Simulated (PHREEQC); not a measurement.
HCl is added in steps, without added water, to 1 kg of water holding 0.066 mol/kgw Na2HAsO4, 6.4e-05 mol/kgw Pb(BF4)2 and 9.2e-05 mol/kgw (CH3)4NCl, at 5 °C. O2 is buffered at 0.21 atm. The system is closed to CO2. Nothing may precipitate in this run.

Base run: PHREEQC, ion-association model, wateq4f.dat. Each further column changes one thing. The table gives pH.

```csv
HCl added (mol),base,Na2HAsO4 from 0.066 to 0.033 mol/kgw,(CH3)4NCl from 9.2e-05 to 0.000138 mol/kgw,Na2HAsO4 left out
0,8.80,8.67,8.80,3.57
0.01,7.56,?,7.56,2.04
0.02,7.19,6.70,7.19,1.75
0.035,6.78,3.36,6.78,1.52
0.045,6.51,2.56,6.51,1.41
0.055,6.14,2.21,6.14,1.33
0.065,4.91,1.97,4.91,1.26
0.075,2.96,1.79,2.96,1.20
0.085,2.58,1.64,2.58,1.15
0.1,2.24,1.48,2.24,?
0.11,2.07,1.39,2.07,1.04
0.12,1.92,?,1.92,1.01
```

### Question
Complete the blanks.

### Answer

- 0.01, Na2HAsO4 from 0.066 to 0.033 mol/kgw: 7.24
- 0.1, Na2HAsO4 left out: 1.08
- 0.12, Na2HAsO4 from 0.066 to 0.033 mol/kgw: 1.32

In at least one series the solution becomes supersaturated in solids that the run did not let form, among them Matlockite, Pb3(AsO4)2. (CH3)4N+ isn't in the database: it is added as a free cation with an ion size of 4 Å. Away from 25 °C the constants follow the database's enthalpies or fits; those with neither stay at their 25 °C values. Real BF4- forms and hydrolyses slowly; the run takes it at equilibrium. The database has no arsenate complexes of Pb.
